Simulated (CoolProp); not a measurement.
The fluid at 298.15 K and 8.45 MPa (liquid) is heated at constant pressure to 466.3 K. The same conditions are run with several fluids, on thermodynamics alone (safety and materials aside).

Model: reference Helmholtz-energy equation of state of each fluid (CHF3 (R23): Penoncello 2003; c-C4F8 (RC318): Platzer 1990; R115: Lemmon 2016; R113: Marx 1992; n-octane: Beckmüller 2019), in CoolProp. The equations of Platzer and Polt are older, rougher fits.

Problem. Rank CHF3 (R23), c-C4F8 (RC318), R115, R113, n-octane by heat (kJ/kg), highest first.

Solution. n-octane (428), CHF3 (R23) (273), c-C4F8 (RC318) (210), R115 (205), R113 (166)

```json
[
 {"fluid": "CHF3 (R23)", "final phase": "supercritical", "final density (kg/m³)": "170"},
 {"fluid": "c-C4F8 (RC318)", "final phase": "supercritical", "final density (kg/m³)": "724"},
 {"fluid": "R115", "final phase": "supercritical", "final density (kg/m³)": "469"},
 {"fluid": "R113", "final phase": "liquid", "final density (kg/m³)": "1140"},
 {"fluid": "n-octane", "final phase": "liquid", "final density (kg/m³)": "567"}
]
```
